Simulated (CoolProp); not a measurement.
The fluid at 372.01 K and 0.343 MPa flows at 0.34 m/s in a round tube of 50 mm bore and 15 µm roughness, fully developed (64/Re and Nu = 3.66 if laminar; Colebrook and Gnielinski if turbulent). The same conditions are run with several fluids, on thermodynamics alone (safety and materials aside).

Computed with CoolProp (reference Helmholtz-energy equation of state of each fluid (R152A: Outcalt 1996; R236FA: Pan 2012; R143a: Lemmon and Jacobsen 2000; R1234ze(E): Thol 2016; CF4 (R14): Platzer 1990)). The equations of Platzer and Polt are older, rougher fits.

Q: Rank R152A, R236FA, R143a, R1234ze(E), CF4 (R14) by Reynolds number, highest first.

A: R236FA (21900), R1234ze(E) (14500), R143a (11700), R152A (9270), CF4 (R14) (7990)

| fluid | Darcy friction factor | pressure drop (Pa/m) | heat-transfer coefficient (W/(m² K)) | mass flow (kg/h) |
|---|---|---|---|---|
| R152A | 0.0320 | 0.280 | 12.7 | 18.2 |
| R236FA | 0.0260 | 0.533 | 21.4 | 42.6 |
| R143a | 0.0301 | 0.333 | 14.9 | 23.0 |
| R1234ze(E) | 0.0286 | 0.434 | 17.0 | 31.6 |
| CF4 (R14) | 0.0332 | 0.376 | 11.2 | 23.6 |

Transport values come from each fluid's own correlations; those of R152A, R236FA, R143a, R1234ze(E), CF4 (R14) are estimates that may be off by 10 % or more.
